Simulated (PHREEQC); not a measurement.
A solution holds 52 mmol/kgw NaOH, 0.36 mmol/kgw NaAlO2 and 5.5 mmol/kgw K2CO3, at 25 °C. Closed to the air; pH follows from the charge balance.

Computed with PHREEQC (ion-association model, phreeqc.dat).

Question: Give the saturation index SI = log(IAP/K) of Gibbsite (Al(OH)3), Al(OH)3(a) (Al(OH)3), before anything precipitates. Which could form?

Answer: Gibbsite -1.59; Al(OH)3(a) -4.28. All of them are undersaturated. (pH 12.61.)
